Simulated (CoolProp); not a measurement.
The fluid at 410.34 K and 13.2 MPa is throttled through a valve to 1.6 MPa with no heat exchange. The same conditions are run with several fluids, on thermodynamics alone (safety and materials aside).

Model: reference Helmholtz-energy equation of state of each fluid (CH2F2 (R32): Tillner-Roth 1997; R227EA: Lemmon 2016; cyclopropane: Polt 1992; R1234ze(E): Thol 2016; isobutane: Bücker 2006), in CoolProp. The equations of Platzer and Polt are older, rougher fits.

```
fluid         temperature change (K)                       final phase  final density (kg/m³)
------------  ----------------------  --------------------------------  ---------------------
CH2F2 (R32)                   -114.2  two-phase, vapour fraction 0.949                   46.9
R227EA                             …                               gas                    142
cyclopropane                   -79.5                                 …                   47.8
R1234ze(E)                     -67.5  two-phase, vapour fraction 0.784                    113
isobutane                      -48.5  two-phase, vapour fraction 0.563                      …
```

Problem. Some entries are withheld; supply them.

Solution. 
- R227EA, temperature change (K): -62.9
- cyclopropane, final phase: two-phase, vapour fraction 0.638
- isobutane, final density (kg/m³): 72.1
